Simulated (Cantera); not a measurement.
A perfectly stirred reactor is fed with C₂H₆ : O₂ : N₂ : H₂O = 1 : 5.47 : 20.6 : 2.8 (molar parts), equivalence ratio 0.64, at 1.97 atm; it is adiabatic with a 475 K inlet, and is followed from long to short residence time, starting on the burning branch (τ in s: 0.028, 0.016, 0.009, 0.0051, 0.0029, 0.0017, 0.00095, 0.00054, 0.00031, 0.00018, 0.0001, 5.8e-05).

Computed with Cantera and GRI-Mech 3.0 (53 species, 325 reactions).

```tsv
quantity	before	after
blow-out, bracketed by the residence times tried	burning at 0.180 ms, out at 0.100 ms	burning at 0.180 ms, out at 0.100 ms
x(C₂H₆) at τ = 28.0 ms	2.64e-6	1.44e-6
x(O₂) at τ = 28.0 ms	0.0649	0.0649
x(H₂O) at τ = 28.0 ms	0.190	0.191
x(H₂O₂) at τ = 28.0 ms	2.05e-7	2.31e-7
x(CH₂CO) at τ = 28.0 ms	4.08e-6	2.79e-6
x(C₂H₆) at τ = 0.950 ms	3.01e-5	2.06e-5
x(O₂) at τ = 0.950 ms	0.0671	0.0663
x(H₂O) at τ = 0.950 ms	0.187	0.190
x(H₂O₂) at τ = 0.950 ms	7.92e-7	9.77e-7
x(CH₂CO) at τ = 0.950 ms	3.18e-5	3.88e-5
```

### Question
What was changed between the two runs?
A. pressure from 1.97 atm to 10.9 atm
B. C2H6 1 to 1.6 parts
C. inlet temperature 475 to 698 K
D. inlet temperature 475 to 823 K

### Answer
A, pressure from 1.97 atm to 10.9 atm
